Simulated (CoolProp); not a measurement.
R1234ze(E) at 218.08 K and 13.4 MPa flows at 10 m/s in a round tube of 10 mm bore and 1.5 µm roughness, fully developed (64/Re and Nu = 3.66 if laminar; Colebrook and Gnielinski if turbulent). Each further row changes one setting.

Model: reference Helmholtz-energy equation of state, Thol 2016, in CoolProp.

```json
[
 {"case": "as stated", "Reynolds number": "212000", "Darcy friction factor": "(withheld)", "pressure drop (Pa/m)": "(withheld)", "heat-transfer coefficient (W/(m² K))": "13600", "mass flow (kg/h)": "(withheld)"},
 {"case": "velocity 20 m/s", "Reynolds number": "424000", "Darcy friction factor": "(withheld)", "pressure drop (Pa/m)": "(withheld)", "heat-transfer coefficient (W/(m² K))": "25600", "mass flow (kg/h)": "(withheld)"},
 {"case": "diameter 20 mm", "Reynolds number": "424000", "Darcy friction factor": "0.0145", "pressure drop (Pa/m)": "(withheld)", "heat-transfer coefficient (W/(m² K))": "12400", "mass flow (kg/h)": "(withheld)"}
]
```

**Question.** Fill in the missing entries.

**Answer.** 
- as stated, Darcy friction factor: 0.0166
- as stated, pressure drop (Pa/m): 117000
- as stated, mass flow (kg/h): 3990
- velocity 20 m/s, Darcy friction factor: 0.0152
- velocity 20 m/s, pressure drop (Pa/m): 430000
- velocity 20 m/s, mass flow (kg/h): 7980
- diameter 20 mm, pressure drop (Pa/m): 51000
- diameter 20 mm, mass flow (kg/h): 16000

Viscosity comes from a separate model (Bell 2016), an estimate that may be off by 10 % or more. Thermal conductivity comes from a separate model (Perkins 2011).
